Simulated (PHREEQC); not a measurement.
Predominance of Mn at 25 °C: total Mn 8e-05 mol/kgw, F 0.0036, in an inert sodium salt; pH is set by adding NaOH or an inert acid, and the ionic strength runs from 0.11 to 0.26 mol/kgw over the map. No CO2 enters from the air. The second axis is pe, inside the stability field of water, with full redox equilibrium. Only these solids could form: Pyrochroite, Pyrolusite, Manganite, Hausmannite, Bixbyite.  Each point names the form that holds most of the Mn.

All values are PHREEQC results (ion-association model, wateq4f.dat), not measurements.

Question: Which form predominates at each of these points? (1) pH 13, pe 5 (Eh 0.30 V); (2) pH 5, pe 6.5 (Eh 0.38 V); (3) pH 8, pe 11 (Eh 0.65 V); (4) pH 13, pe -8.5 (Eh -0.50 V); (5) pH 11, pe 2 (Eh 0.12 V); (6) pH 12, pe -10 (Eh -0.59 V); (7) pH 12, pe 0.5 (Eh 0.03 V).

Answer: (1) Pyrolusite (solid); (2) Mn+2; (3) Pyrolusite (solid); (4) Pyrochroite (solid); (5) Hausmannite (solid); (6) Pyrochroite (solid); (7) Hausmannite (solid).

Phases and species missing from the database can't appear, and slow reactions may keep a real system off this map.
